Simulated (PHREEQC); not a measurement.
PHREEQC input (ion-association model, phreeqc.dat):

```
SOLUTION 1
  temp 70
  units mmol/kgw
  pH 7 charge
  C(4) 1.2
  K 1.67
  Cl 46
  Na 46
END
```

Output (species under 1e-12 mol/kgw left out):

```
Initial solution 1.

-----------------------------Solution composition------------------------------

	Elements           Molality       Moles

	C(4)              1.200e-03   1.200e-03
	Cl                4.600e-02   4.600e-02
	K                 1.670e-03   1.670e-03
	Na                4.600e-02   4.600e-02

----------------------------Description of solution----------------------------

                                       pH  =   8.866      Charge balance
                                       pe  =   4.000
    Specific Conductance (µS/cm,  70°C)  = 11410
                        Density (g/cm³)  =   0.97969
                               Volume (L)  =   1.02362
                        Activity of water  =   0.998
                 Ionic strength (mol/kgw)  =   4.751e-02
                       Mass of water (kg)  =   1.000e+00
                 Total alkalinity (eq/kg)  =   1.670e-03
                       Total CO2 (mol/kg)  =   1.200e-03
                       Temperature (°C)  =  70.00
                  Electrical balance (eq)  =  -1.133e-11
 Percent error, 100*(Cat-|An|)/(Cat+|An|)  =  -0.00
                               Iterations  =   5
                                  Total H  = 1.110135e+02
                                  Total O  = 5.550996e+01

----------------------------Distribution of species----------------------------

                                               Log       Log       Log    mole V
   Species          Molality    Activity  Molality  Activity     Gamma  cm³/mol

   OH-             1.482e-04   1.185e-04    -3.829    -3.926    -0.097     -3.92
   H+              1.611e-09   1.361e-09    -8.793    -8.866    -0.073      0.00
   H2O             5.551e+01   9.984e-01     1.744    -0.001     0.000     18.43
C(4)          1.200e-03
   HCO3-           8.626e-04   7.057e-04    -3.064    -3.151    -0.087     26.05
   NaCO3-          2.376e-04   1.923e-04    -3.624    -3.716    -0.092      0.09
   CO3-2           8.618e-05   3.862e-05    -4.065    -4.413    -0.349     -6.46
   NaHCO3          1.171e-05   1.184e-05    -4.932    -4.927     0.005      1.80
   CO2             1.936e-06   1.957e-06    -5.713    -5.708     0.005     36.77
Cl            4.600e-02
   Cl-             4.600e-02   3.694e-02    -1.337    -1.433    -0.095     18.02
K             1.670e-03
   K+              1.670e-03   1.339e-03    -2.777    -2.873    -0.096     10.05
Na            4.600e-02
   Na+             4.575e-02   3.721e-02    -1.340    -1.429    -0.090      0.17
   NaCO3-          2.376e-04   1.923e-04    -3.624    -3.716    -0.092      0.09
   NaHCO3          1.171e-05   1.184e-05    -4.932    -4.927     0.005      1.80

------------------------------Saturation indices-------------------------------

  Phase               SI** log IAP   log K(343 K,   1 atm)

  CO2(g)           -3.86     -5.71   -1.85  CO2
  H2(g)           -25.92    -29.05   -3.14  H2
  H2O(g)           -0.52     -0.00    0.51  H2O
  Halite           -4.46     -2.86    1.60  NaCl
  O2(g)           -18.57    -21.66   -3.09  O2
  Sylvite          -5.40     -4.31    1.10  KCl

**For a gas, SI = log10(fugacity). Fugacity = pressure * phi / 1 atm.
  For ideal gases, phi = 1.
```

Precipitation was switched off in this run. At this temperature some constants are extrapolated from 25 °C, and those without enthalpy data are left unchanged. Rows of some solids may be left out of the saturation table. The pe isn't typed and stays at its default of 4, so the indices of metals, sulfur and redox gases mean little. Solids whose constants lack an enthalpy keep their 25 °C log K in the table.
